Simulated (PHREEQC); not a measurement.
Part of a PHREEQC output (ion-association model, phreeqc.dat) (species under 1e-09 mol/kgw left out):

```
Initial solution 1.

-----------------------------Solution composition------------------------------

	Elements           Molality       Moles

	C(4)              1.000e-03   1.000e-03
	Cl                3.500e-02   3.500e-02
	Na                4.450e-02   4.450e-02
	S(6)              7.500e-03   7.500e-03

----------------------------Description of solution----------------------------

                                       pH  =   2.432      Charge balance
                                       pe  =   4.000
    Specific Conductance (µS/cm,  25°C)  = 6291
                        Density (g/cm³)  =   0.99931
                               Volume (L)  =   1.00373
                        Activity of water  =   0.998
                 Ionic strength (mol/kgw)  =   5.406e-02
                       Mass of water (kg)  =   1.000e+00
                 Total alkalinity (eq/kg)  =  -5.500e-03
                       Total CO2 (mol/kg)  =   1.000e-03
                       Temperature (°C)  =  25.00
                  Electrical balance (eq)  =  -1.735e-17
 Percent error, 100*(Cat-|An|)/(Cat+|An|)  =  -0.00
                               Iterations  =   9
                                  Total H  = 1.110179e+02
                                  Total O  = 5.553822e+01

----------------------------Distribution of species----------------------------

                                               Log       Log       Log    mole V
   Species          Molality    Activity  Molality  Activity     Gamma  cm³/mol

   H+              4.351e-03   3.701e-03    -2.361    -2.432    -0.070      0.00
   H2O             5.551e+01   9.984e-01     1.744    -0.001     0.000     18.07
C(4)          1.000e-03
   CO2             9.998e-04   1.012e-03    -3.000    -2.995     0.005     34.43
   HCO3-           1.474e-07   1.215e-07    -6.832    -6.916    -0.084     25.00
   (CO2)2          1.858e-08   1.881e-08    -7.731    -7.726     0.005     68.87
   NaHCO3          2.431e-09   2.462e-09    -8.614    -8.609     0.005      1.80
Cl            3.500e-02
   Cl-             3.500e-02   2.832e-02    -1.456    -1.548    -0.092     18.26
Na            4.450e-02
   Na+             4.393e-02   3.604e-02    -1.357    -1.443    -0.086     -1.20
   NaSO4-          5.717e-04   4.712e-04    -3.243    -3.327    -0.084     15.53
   NaHCO3          2.431e-09   2.462e-09    -8.614    -8.609     0.005      1.80
S(6)          7.500e-03
   SO4-2           5.779e-03   2.609e-03    -2.238    -2.584    -0.345     15.27
   HSO4-           1.149e-03   9.387e-04    -2.940    -3.027    -0.088     40.46
   NaSO4-          5.717e-04   4.712e-04    -3.243    -3.327    -0.084     15.53

------------------------------Saturation indices-------------------------------

  Phase               SI** log IAP   log K(298 K,   1 atm)

  CO2(g)           -1.53     -2.99   -1.47  CO2
  H2(g)           -12.91    -16.01   -3.10  H2
  H2O(g)           -1.50     -0.00    1.50  H2O
  Halite           -4.56     -2.99    1.57  NaCl
  O2(g)           -57.46    -60.35   -2.89  O2

**For a gas, SI = log10(fugacity). Fugacity = pressure * phi / 1 atm.
  For ideal gases, phi = 1.
```

Question: What share of the S does its main species hold, and what mean charge does dissolved S carry?

Answer: SO4-2 holds 77 % of the S; over all its species the charge per S is -1.77.

This is a speciation only: nothing precipitates in the calculation. Rows of some solids may be left out of the saturation table. The pe isn't typed and stays at its default of 4, so the indices of metals, sulfur and redox gases mean little.
